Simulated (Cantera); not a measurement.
Input: 1 mol Ti(OiPr)4, 0.11 mol NH3, 54 mol N2, equilibrated at 1325 K and 4.50 mbar.

Cantera equilibrium calculation (NASA polynomials, part measured and part estimated; ideal gas, pure solids and liquids). Candidate condensed phases: C, C6H6, C7H8, C8H18, H2O, Ti, TiC, TiN, TiO, TiO2, Ti2O3, Ti3O5, Ti4O7; 139 gas species. The feed counts by its element totals alone. TiN: taken at fixed stoichiometry. Rates play no part.

Base state: N2 0.747, H2 0.197, CO 0.0558, HCN 0.000100, H 1.08e-5 (mole fractions); condensed: C(graphite) + TiN(s).

### Question
What changes in the equilibrium state with this change: NH3 from 0.11 to 13 mol?

### Answer
```json
[
 {"species": "N2", "before": "0.747", "after": "0.615"},
 {"species": "H2", "before": "0.197", "after": "0.344"},
 {"species": "CO", "before": "0.0558", "after": "0.0410"},
 {"species": "H", "before": "1.08e-5", "after": "1.43e-5"},
 {"species": "HCN", "before": "0.000100", "after": "0.000120"},
 {"species": "C(graphite), mol", "before": "7.99", "after": "7.99"},
 {"species": "TiN(s), mol", "before": "1.00", "after": "1.00"}
]
```

### Question
What changes in the equilibrium state with this change: Ti(OiPr)4 replaced by Ti?

### Answer
| species | before | after |
|---|---|---|
| N2 | 0.747 | 0.997 |
| H2 | 0.197 | 0.00307 |
| H | 1.08e-5 | 1.35e-6 |
| CO | 0.0558 | 0 |
| HCN | 0.000100 | 0 |
| C(graphite), mol | 7.99 | 0 |
| TiN(s), mol | 1.00 | 1.00 |
